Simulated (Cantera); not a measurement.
An isothermal, constant-pressure homogeneous reactor starts with C2H6 : O2 : N2 = 0.016 : 0.01 : 1 (molar parts), at 900 K and 12.8 atm. Integrator tolerance rtol = 1e-08.

Model: GRI-Mech 3.0 (53 species, 325 reactions), integrated in Cantera. GRI-Mech 3.0 stops at C3 and has no aromatics, soot or wall deposition, so with more carbon than oxygen in the feed, carbon stays in small species such as C2H2 where larger ones or solid carbon would form. The pressure lies above the range GRI-Mech 3.0 was tuned for (to about 10 atm). Below about 1000 K GRI-Mech 3.0 lacks low-temperature oxidation paths.

**Question.** What does this change do: temperature 900 to 1200 K?

**Answer.** 
```csv
quantity,before,after
x(C2H6) at 4.00 s,0.0155 (gas-phase equilibrium 7.10e-7),0.000113 (gas-phase equilibrium 2.99e-6)
x(O2) at 4.00 s,0.00969 (gas-phase equilibrium <1e-12),<1e-12 (gas-phase equilibrium <1e-12)
x(H2O) at 4.00 s,0.000107 (gas-phase equilibrium 0.000750),0.00953 (gas-phase equilibrium 2.00e-6)
x(HCN) at 4.00 s,<1e-12 (gas-phase equilibrium 2.20e-6),3.83e-10 (gas-phase equilibrium 0.00137)
x(H2) at 4.00 s,2.32e-6 (gas-phase equilibrium 0.0175),0.0119 (gas-phase equilibrium 0.0249)
x(CO2) at 4.00 s,3.17e-9 (gas-phase equilibrium 0.00150),0.000530 (gas-phase equilibrium 1.11e-6)
x(HCO) at 4.00 s,<1e-12 (gas-phase equilibrium <1e-12),2.26e-11 (gas-phase equilibrium 1.52e-11)
```
